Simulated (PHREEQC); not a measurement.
PHREEQC input (ion-association model, phreeqc.dat):

```
SOLUTION_MASTER_SPECIES
  Tma  Tma+  0  Tma  74.145  # tetramethylammonium, taken as a free cation
SOLUTION_SPECIES
  Tma+ = Tma+
    -log_k 0
    -gamma 4.0 0
SOLUTION 1
  temp 25
  units mmol/kgw
  pH 7 charge
  F 4.65
  Tma 0.15
  S(6) 8.1
END
```

Output (species under 1e-10 mol/kgw left out):

```
Initial solution 1.

-----------------------------Solution composition------------------------------

	Elements           Molality       Moles

	F                 4.650e-03   4.650e-03
	S(6)              8.100e-03   8.100e-03
	Tma               1.500e-04   1.500e-04

----------------------------Description of solution----------------------------

                                       pH  =   1.940      Charge balance
                                       pe  =   4.000
    Specific Conductance (µS/cm,  25°C)  = 4893
                        Density (g/cm³)  =   0.99768
                               Volume (L)  =   1.00323
                        Activity of water  =   1.000
                 Ionic strength (mol/kgw)  =   1.759e-02
                       Mass of water (kg)  =   1.000e+00
                 Total alkalinity (eq/kg)  =  -2.070e-02
                       Temperature (°C)  =  25.00
                  Electrical balance (eq)  =  -1.569e-11
 Percent error, 100*(Cat-|An|)/(Cat+|An|)  =  -0.00
                               Iterations  =   8
                                  Total H  = 1.110331e+02
                                  Total O  = 5.553862e+01

----------------------------Distribution of species----------------------------

                                               Log       Log       Log    mole V
   Species          Molality    Activity  Molality  Activity     Gamma  cm³/mol

   H+              1.284e-02   1.148e-02    -1.891    -1.940    -0.049      0.00
   H2O             5.551e+01   9.996e-01     1.744    -0.000     0.000     18.07
F             4.650e-03
   HF              4.350e-03   4.368e-03    -2.362    -2.360     0.002     12.50
   F-              2.903e-04   2.536e-04    -3.537    -3.596    -0.059     -1.22
   HF2-            4.847e-06   4.250e-06    -5.315    -5.372    -0.057     22.16
S(6)          8.100e-03
   SO4-2           4.597e-03   2.752e-03    -2.338    -2.560    -0.223     14.89
   HSO4-           3.503e-03   3.072e-03    -2.456    -2.513    -0.057     40.37
Tma           1.500e-04
   Tma+            1.500e-04   1.314e-04    -3.824    -3.882    -0.058     (0)

------------------------------Saturation indices-------------------------------

  Phase               SI** log IAP   log K(298 K,   1 atm)

  H2(g)           -11.93    -15.03   -3.10  H2
  H2O(g)           -1.50     -0.00    1.50  H2O
  O2(g)           -59.43    -62.32   -2.89  O2

**For a gas, SI = log10(fugacity). Fugacity = pressure * phi / 1 atm.
  For ideal gases, phi = 1.
```

This is a speciation only: nothing precipitates in the calculation. (CH3)4N+ isn't in the database: it is added as a free cation with an ion size of 4 Å. Rows of some solids may be left out of the saturation table. The pe isn't typed and stays at its default of 4, so the indices of metals, sulfur and redox gases mean little.
